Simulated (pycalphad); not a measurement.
Source of the numbers: pycalphad with the COST 507 light-alloy database (1999); pressure 1 atm. The database dates from 1999; later assessments differ in places, in temperatures and in the compounds included. Amounts are mole fractions of atoms.

**Question.** Give the equilibrium state of N-88.03B (wt.%) at 2100 K.

**Answer.** 
```
T = 2100.00 K, P = 101325 Pa, N = 1 mol of atoms
G = -81351 J/mol, H = 19645 J/mol, S = 48.09 J/(mol K)  (SER reference)
chemical potentials (J/mol): N -295442, B -58877
phase             fraction       x(N)       x(B)
BETA_RHOMBO_B       0.8100       none     1.0000
BN_HP4              0.1900     0.5000     0.5000
```

**Question.** Give the equilibrium state of N-88.03B (wt.%) at 2400 K.

**Answer.** LIQUID, fraction 0.810, with >99.99 B wt.%; BN_HP4, fraction 0.190, with 43.6 B wt.%.

Database names, with the compositions (at.%) that they take in these runs: BN_HP4: N 50 B 50. BETA_RHOMBO_B is β-boron. An entry "none" or "no" means that the model of the phase leaves that element out.
